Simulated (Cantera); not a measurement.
Charge: 1 mol acetone, 0.026 mol CO2, 54 mol H2, equilibrated at 10000 Pa.

These are equilibrium values from Cantera (NASA tables, ideal gas, pure condensed phases), not measurements of a reactor. Candidate condensed phases: C, C6H6, C7H8, C8H18, H2O; 110 gas species. The feed counts by its element totals alone. Equilibrium is a limit: real reactors are often held back by kinetics, nucleation or transport. All values below are at 1725 K.

Base state: H2 0.981, CO 0.0181, H 0.000582, CH4 9.61e-5, C2H2 (acetylene) 9.04e-5 (mole fractions); condensed: C(graphite).

Q: What changes in the equilibrium state with this change: CO2 from 0.026 to 1.8 mol?

A: 
```
species             before     after
----------------  --------  --------
H2                   0.981     0.925
CO                  0.0181    0.0747
H                 0.000582  0.000565
CH4                9.61e-5   8.54e-5
C2H2 (acetylene)   9.04e-5   8.52e-5
C(graphite), mol      1.96     0.184
```
